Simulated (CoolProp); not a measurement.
A single-stage vapour-compression cycle with the fluid: evaporating at 279.15 K (dew point), condensing at 347.15 K (bubble point), superheat 10 K, subcooling 5 K, compressor efficiency 0.9, no pressure losses. The same conditions are run with several fluids, on thermodynamics alone (safety and materials aside).

Model: reference Helmholtz-energy equation of state of each fluid (carbonyl sulfide: Lemmon 2006; acetone: Lemmon 2006; isobutane: Bücker 2006; R152A: Outcalt 1996; R142b: Lemmon 2006; diethyl ether: Thol 2014), in CoolProp.

```csv
fluid,cooling COP,pressure ratio,discharge temperature (K),refrigerating effect (kJ/kg),volumetric capacity (kJ/m³)
carbonyl sulfide,2.58,4.72,[?],[?],[?]
acetone,3.10,14.2,392.0,429,133
isobutane,2.58,[?],350.8,206,1020
R152A,2.66,6.32,378.4,194,1890
R142b,2.74,6.73,362.8,137,1090
diethyl ether,2.82,10.5,348.6,[?],254
```

Task: Complete the blanks.

Result: 
- carbonyl sulfide, discharge temperature (K): 410.5
- carbonyl sulfide, refrigerating effect (kJ/kg): 182
- carbonyl sulfide, volumetric capacity (kJ/m³): 3910
- isobutane, pressure ratio: 6.14
- diethyl ether, refrigerating effect (kJ/kg): 248
